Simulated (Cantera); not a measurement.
Cantera with NASA thermochemical tables; ideal gases at 1 bar, condensed phases pure. Values are per mole of reaction as written; species without (g) are pure solids or liquids, kept so even where they would boil at 1 bar.

Ca(g) + Cl2(g) → CaCl2

```json
[
 {"T (K)": "300", "ΔH° (kJ)": "-973.6", "ΔS° (J/K)": "-273.2", "ΔG° (kJ)": "-891.6", "log10 K": "155.24", "condensed phases": "CaCl2(s)"},
 {"T (K)": "1298", "ΔH° (kJ)": "___", "ΔS° (J/K)": "___", "ΔG° (kJ)": "___", "log10 K": "___", "condensed phases": "CaCl2(l)"},
 {"T (K)": "1498", "ΔH° (kJ)": "-908.4", "ΔS° (J/K)": "-203.3", "ΔG° (kJ)": "-603.9", "log10 K": "21.06", "condensed phases": "CaCl2(l)"},
 {"T (K)": "1698", "ΔH° (kJ)": "-899.6", "ΔS° (J/K)": "-197.8", "ΔG° (kJ)": "-563.8", "log10 K": "17.34", "condensed phases": "CaCl2(l)"},
 {"T (K)": "1898", "ΔH° (kJ)": "-890.9", "ΔS° (J/K)": "-192.9", "ΔG° (kJ)": "-524.7", "log10 K": "14.44", "condensed phases": "CaCl2(l)"},
 {"T (K)": "2098", "ΔH° (kJ)": "___", "ΔS° (J/K)": "___", "ΔG° (kJ)": "___", "log10 K": "___", "condensed phases": "CaCl2(l)"},
 {"T (K)": "2298", "ΔH° (kJ)": "-873.7", "ΔS° (J/K)": "-184.7", "ΔG° (kJ)": "-449.3", "log10 K": "10.21", "condensed phases": "CaCl2(l)"},
 {"T (K)": "2498", "ΔH° (kJ)": "-865.4", "ΔS° (J/K)": "-181.2", "ΔG° (kJ)": "-412.7", "log10 K": "8.63", "condensed phases": "CaCl2(l)"}
]
```

Task: Complete the blanks.

Result: 
- 1298, ΔH° (kJ): -917.2
- 1298, ΔS° (J/K): -209.6
- 1298, ΔG° (kJ): -645.2
- 1298, log10 K: 25.96
- 2098, ΔH° (kJ): -882.2
- 2098, ΔS° (J/K): -188.6
- 2098, ΔG° (kJ): -486.6
- 2098, log10 K: 12.11
